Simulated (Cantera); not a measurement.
What does this Cantera script print?

```python
import numpy as np
import cantera as ct

gas = ct.Solution("gri30.yaml")
gas.TPX = 1425, 100000, {'C2H6': 0.0022, 'O2': 0.013, 'N2': 1}
reactor = ct.IdealGasConstPressureReactor(gas, energy="off", clone=False)
net = ct.ReactorNet([reactor])
net.rtol, net.atol = 1e-08, 1e-18
show = ['C2H6', 'O2', 'CH2', 'N2O', 'HCO', 'OH']
times = np.geomspace(2e-05, 90, 15)

steps = ct.SolutionArray(gas, extra=["t"])
rows = []
print(f"{'t/s':>10s}{'T/K':>9s}{'P/Pa':>11s}" + "".join(f"{s:>11s}" for s in show))
for t in times:
    while net.time < t:
        t_next = net.step()
        steps.append(gas.state, t=t_next)
    rows.append([np.interp(t, steps.t, y) for y in (steps.T, steps.P, *steps(*show).X.T)])
    print(f"{t:10.3e}{rows[-1][0]:9.1f}{rows[-1][1]:11.4g}" + "".join(f"{x:11.3e}" for x in rows[-1][2:]))
rate = np.gradient(steps.T, steps.t)
print("integrator steps:", len(steps.t))
if steps.T.max() > steps.T[0] + 200:
    print(f"time of steepest temperature rise: {steps.t[rate.argmax()]:.4e} s")
gas.TPX = 1425, 100000, {'C2H6': 0.0022, 'O2': 0.013, 'N2': 1}
gas.equilibrate("TP")
print(f"equilibrium (TP): T = {gas.T:.1f} K  " + "  ".join(f"{s} {gas[s].X[0]:.3e}" for s in show))
```

Result:

```
       t/s      T/K       P/Pa       C2H6         O2        CH2        N2O        HCO         OH
 2.000e-05   1425.0      1e+05  2.159e-03  1.281e-02  1.660e-10  1.878e-13  9.028e-13  4.414e-08
 5.974e-05   1425.0      1e+05  2.136e-03  1.280e-02  6.724e-09  7.757e-12  1.460e-10  7.423e-07
 1.784e-04   1425.0      1e+05  1.526e-03  1.260e-02  5.345e-07  5.870e-10  1.900e-07  2.081e-05
 5.330e-04   1425.0      1e+05  3.569e-09  7.533e-03  2.542e-07  3.644e-08  2.835e-07  3.367e-04
 1.592e-03   1425.0      1e+05 -1.461e-29  5.908e-03  2.054e-17  2.175e-07  1.363e-09  2.789e-04
 4.755e-03   1425.0      1e+05  1.109e-27  5.359e-03  4.882e-20  3.081e-07  6.137e-11  1.484e-04
 1.420e-02   1425.0      1e+05 -4.644e-35  5.229e-03  7.043e-23  4.415e-07  7.820e-13  6.043e-05
 4.243e-02   1425.0      1e+05  1.931e-30  5.211e-03 -3.902e-21  4.538e-07  6.993e-15  2.445e-05
 1.267e-01   1425.0      1e+05  7.021e-30  5.211e-03  2.206e-21  2.477e-07  7.681e-17  1.079e-05
 3.785e-01   1425.0      1e+05 -1.191e-29  5.212e-03  2.771e-21  4.135e-08  2.252e-18  5.710e-06
 1.131e+00   1425.0      1e+05 -1.348e-29  5.212e-03 -3.687e-23  1.132e-08  3.976e-19  4.124e-06
 3.377e+00   1425.0      1e+05  3.883e-35  5.212e-03 -1.330e-27  1.033e-08  3.346e-19  3.992e-06
 1.009e+01   1425.0      1e+05  5.854e-38  5.212e-03  2.767e-30  1.033e-08  3.346e-19  3.992e-06
 3.013e+01   1425.0      1e+05 -6.665e-43  5.212e-03  5.144e-31  1.033e-08  3.346e-19  3.992e-06
 9.000e+01   1425.0      1e+05  6.854e-45  5.212e-03 -5.657e-32  1.033e-08  3.346e-19  3.992e-06
integrator steps: 2222
equilibrium (TP): T = 1425.0 K  C2H6 4.747e-59  O2 5.141e-03  CH2 3.998e-34  N2O 1.027e-08  HCO 3.381e-19  OH 3.978e-06
```

Computed with Cantera and GRI-Mech 3.0 (53 species, 325 reactions).
